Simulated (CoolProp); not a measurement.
A simple Rankine cycle with diethyl ether: condensing at 313.15 K, boiler at 2.41 MPa, turbine inlet 445.8 K, turbine efficiency 0.65, pump efficiency 0.7, no recuperator. Each further row changes one setting.

Model: reference Helmholtz-energy equation of state, Thol 2014, in CoolProp.

| case | thermal efficiency (%) | net work (kJ/kg) | heat in (kJ/kg) | turbine exit temperature (K) | volume ratio over the turbine |
|---|---|---|---|---|---|
| as stated | 12.8 | 68.7 | 535 | 374.8 | 25.9 |
| turbine inlet 465.8 K | 12.8 | 76.0 | (withheld) | 400.8 | (withheld) |
| condensing temperature 305.15 K | 13.7 | 75.6 | (withheld) | 370.6 | 34.1 |
| boiler pressure 1.69 MPa | 11.8 | (withheld) | 567 | 392.0 | 15.3 |
| turbine efficiency 0.55 | 10.7 | 57.4 | 535 | 380.7 | 26.4 |

Fill in the missing entries.


- turbine inlet 465.8 K, heat in (kJ/kg): 593
- turbine inlet 465.8 K, volume ratio over the turbine: 23.3
- condensing temperature 305.15 K, heat in (kJ/kg): 554
- boiler pressure 1.69 MPa, net work (kJ/kg): 67.2
